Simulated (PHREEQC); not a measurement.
PHREEQC input (ion-association model, wateq4f.dat):

```
SOLUTION 1
  temp 25
  units mol/kgw
  pH 7 charge
  Cl 0.00014
  S(6) 0.27
  Li 0.2
  Ni 0.17
END
```

Output:

```
Initial solution 1.

-----------------------------Solution composition------------------------------

	Elements           Molality       Moles

	Cl                1.400e-04   1.400e-04
	Li                2.000e-01   2.000e-01
	Ni                1.700e-01   1.700e-01
	S(6)              2.700e-01   2.700e-01

----------------------------Description of solution----------------------------

                                       pH  =   4.600      Charge balance
                                       pe  =   4.000
                        Activity of water  =   0.991
                 Ionic strength (mol/kgw)  =   5.284e-01
                       Mass of water (kg)  =   1.000e+00
                 Total alkalinity (eq/kg)  =  -1.400e-04
                       Temperature (°C)  =  25.00
                  Electrical balance (eq)  =  -1.346e-12
 Percent error, 100*(Cat-|An|)/(Cat+|An|)  =  -0.00
                               Iterations  =   9
                                  Total H  = 1.110126e+02
                                  Total O  = 5.658622e+01

----------------------------Distribution of species----------------------------

                                               Log       Log       Log    mole V
   Species          Molality    Activity  Molality  Activity     Gamma  cm³/mol

   H+              3.295e-05   2.513e-05    -4.482    -4.600    -0.118      0.00
   OH-             6.287e-10   3.949e-10    -9.202    -9.404    -0.202     (0)
   H2O             5.551e+01   9.912e-01     1.744    -0.004     0.000     18.07
Cl            1.400e-04
   Cl-             1.341e-04   8.579e-05    -3.873    -4.067    -0.194     (0)
   NiCl+           5.879e-06   4.320e-06    -5.231    -5.365    -0.134     (0)
   NiCl2           1.191e-09   1.346e-09    -8.924    -8.871     0.053     (0)
H(0)          7.916e-21
   H2              3.958e-21   4.470e-21   -20.403   -20.350     0.053     (0)
Li            2.000e-01
   Li+             1.767e-01   1.244e-01    -0.753    -0.905    -0.152     (0)
   LiSO4-          2.330e-02   1.579e-02    -1.633    -1.802    -0.169     (0)
Ni            1.700e-01
   NiSO4           1.006e-01   1.136e-01    -0.997    -0.944     0.053     (0)
   Ni+2            6.876e-02   2.004e-02    -1.163    -1.698    -0.535     (0)
   Ni(SO4)2-2      6.087e-04   1.775e-04    -3.216    -3.751    -0.535     (0)
   NiCl+           5.879e-06   4.320e-06    -5.231    -5.365    -0.134     (0)
   NiOH+           1.485e-07   1.091e-07    -6.828    -6.962    -0.134     (0)
   NiCl2           1.191e-09   1.346e-09    -8.924    -8.871     0.053     (0)
   Ni(OH)2         2.762e-12   3.119e-12   -11.559   -11.506     0.053     (0)
   Ni(OH)3-        1.675e-18   1.230e-18   -17.776   -17.910    -0.134     (0)
O(0)          0.000e+00
   O2              0.000e+00   0.000e+00   -51.741   -51.688     0.053     (0)
S(6)          2.700e-01
   SO4-2           1.448e-01   2.908e-02    -0.839    -1.536    -0.697     (0)
   NiSO4           1.006e-01   1.136e-01    -0.997    -0.944     0.053     (0)
   LiSO4-          2.330e-02   1.579e-02    -1.633    -1.802    -0.169     (0)
   Ni(SO4)2-2      6.087e-04   1.775e-04    -3.216    -3.751    -0.535     (0)
   HSO4-           1.072e-04   7.103e-05    -3.970    -4.149    -0.179     (0)

------------------------------Saturation indices-------------------------------

  Phase               SI** log IAP   log K(298 K,   1 atm)

  Bunsenite        -4.95      7.50   12.45  NiO
  H2(g)           -17.20    -20.35   -3.15  H2
  H2O(g)           -1.51     -0.00    1.51  H2O
  Morenosite       -0.90     -3.26   -2.36  NiSO4:7H2O
  Ni(OH)2          -3.31      7.49   10.80  Ni(OH)2
  Ni4(OH)6SO4     -12.75     19.25   32.00  Ni4(OH)6SO4
  O2(g)           -48.80    -51.69   -2.89  O2
  Retgersite       -1.22     -3.26   -2.04  NiSO4:6H2O

**For a gas, SI = log10(fugacity). Fugacity = pressure * phi / 1 atm.
  For ideal gases, phi = 1.
```

Precipitation was switched off in this run. Species that the database lacks are ignored. Rows of some solids may be left out of the saturation table. The pe isn't typed and stays at its default of 4, so the indices of metals, sulfur and redox gases mean little.
